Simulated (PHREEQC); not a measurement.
Part of a PHREEQC output (ion-association model, wateq4f.dat) (species under 1e-09 mol/kgw left out):

```
Initial solution 1.

-----------------------------Solution composition------------------------------

	Elements           Molality       Moles

	Cl                7.900e-04   7.900e-04
	Na                7.900e-04   7.900e-04
	S(-2)             2.400e-04   2.400e-04

----------------------------Description of solution----------------------------

                                       pH  =   5.142      Charge balance
                                       pe  =   4.000
                        Activity of water  =   1.000
                 Ionic strength (mol/kgw)  =   7.974e-04
                       Mass of water (kg)  =   1.000e+00
                 Total alkalinity (eq/kg)  =  -4.905e-15
                       Temperature (°C)  =  55.00
                  Electrical balance (eq)  =   4.905e-15
 Percent error, 100*(Cat-|An|)/(Cat+|An|)  =   0.00
                               Iterations  =   6
                                  Total H  = 1.110129e+02
                                  Total O  = 5.550622e+01

----------------------------Distribution of species----------------------------

                                               Log       Log       Log    mole V
   Species          Molality    Activity  Molality  Activity     Gamma  cm³/mol

   H+              7.447e-06   7.210e-06    -5.128    -5.142    -0.014      0.00
   OH-             1.014e-08   9.802e-09    -7.994    -8.009    -0.015     (0)
   H2O             5.551e+01   1.000e+00     1.744    -0.000     0.000     18.28
Cl            7.900e-04
   Cl-             7.900e-04   7.636e-04    -3.102    -3.117    -0.015     (0)
Na            7.900e-04
   Na+             7.900e-04   7.638e-04    -3.102    -3.117    -0.015     (0)
S(-2)         2.400e-04
   H2S             2.326e-04   2.326e-04    -3.633    -3.633     0.000     (0)
   HS-             7.437e-06   7.189e-06    -5.129    -5.143    -0.015     (0)

------------------------------Saturation indices-------------------------------

  Phase               SI** log IAP   log K(328 K,   1 atm)

  H2(g)           -18.28    -21.55   -3.27  H2
  H2O(g)           -0.80     -0.00    0.80  H2O
  H2S(g)           -2.33     -3.63   -1.30  H2S
  Halite           -7.88     -6.23    1.64  NaCl
  O2(g)           -37.43    -40.48   -3.05  O2
  Sulfur           10.39     -4.11  -14.50  S

**For a gas, SI = log10(fugacity). Fugacity = pressure * phi / 1 atm.
  For ideal gases, phi = 1.
```

Q: What share of the S does its main species hold, and what mean charge does dissolved S carry?

A: H2S holds 97 % of the S; over all its species the charge per S is -0.03.

No solid was allowed to form. Constants without temperature data keep their 25 °C values here. The polysulfide entries of wateq4f.dat were taken out for this run. Rows of some solids may be left out of the saturation table. The pe isn't typed and stays at its default of 4, so the indices of metals, sulfur and redox gases mean little. Solids whose constants lack an enthalpy keep their 25 °C log K in the table.
